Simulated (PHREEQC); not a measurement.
Part of a PHREEQC output (ion-association model, wateq4f.dat) (species under 1e-09 mol/kgw left out):

```
Initial solution 1.

-----------------------------Solution composition------------------------------

	Elements           Molality       Moles

	K                 8.000e-03   8.000e-03
	N(5)              3.200e-03   3.200e-03
	P                 8.000e-03   8.000e-03

----------------------------Description of solution----------------------------

                                       pH  =   2.779      Charge balance
                                       pe  =   4.000
                        Activity of water  =   1.000
                 Ionic strength (mol/kgw)  =   9.820e-03
                       Mass of water (kg)  =   1.000e+00
                 Total alkalinity (eq/kg)  =  -3.200e-03
                       Temperature (°C)  =  20.00
                  Electrical balance (eq)  =   5.601e-18
 Percent error, 100*(Cat-|An|)/(Cat+|An|)  =   0.00
                               Iterations  =  10
                                  Total H  = 1.110316e+02
                                  Total O  = 5.554782e+01

----------------------------Distribution of species----------------------------

                                               Log       Log       Log    mole V
   Species          Molality    Activity  Molality  Activity     Gamma  cm³/mol

   H+              1.820e-03   1.664e-03    -2.740    -2.779    -0.039      0.00
   H2O             5.551e+01   9.996e-01     1.744    -0.000     0.000     18.05
K             8.000e-03
   K+              8.000e-03   7.215e-03    -2.097    -2.142    -0.045     (0)
   KHPO4-          3.376e-09   3.060e-09    -8.472    -8.514    -0.043     (0)
N(5)          3.200e-03
   NO3-            3.200e-03   2.881e-03    -2.495    -2.541    -0.046     (0)
P             8.000e-03
   H2PO4-          6.619e-03   6.000e-03    -2.179    -2.222    -0.043     (0)
   H3PO4           1.381e-03   1.384e-03    -2.860    -2.859     0.001     (0)
   HPO4-2          3.236e-07   2.175e-07    -6.490    -6.662    -0.172     (0)
   KHPO4-          3.376e-09   3.060e-09    -8.472    -8.514    -0.043     (0)

------------------------------Saturation indices-------------------------------

  Phase               SI** log IAP   log K(293 K,   1 atm)

  H2(g)           -13.56    -16.69   -3.13  H2
  H2O(g)           -1.64     -0.00    1.64  H2O
  O2(g)           -57.80    -60.65   -2.85  O2

**For a gas, SI = log10(fugacity). Fugacity = pressure * phi / 1 atm.
  For ideal gases, phi = 1.
```

Question: What share of the P does its main species hold, and what mean charge does dissolved P carry?

Answer: H2PO4- holds 83 % of the P; over all its species the charge per P is -0.83.

Precipitation was switched off in this run. Complexes and solids missing from the database can't appear. H3PO4, which wateq4f.dat lacks, is added to it with the constant of phreeqc.dat. Rows of some solids may be left out of the saturation table. The pe isn't typed and stays at its default of 4, so the indices of metals, sulfur and redox gases mean little.
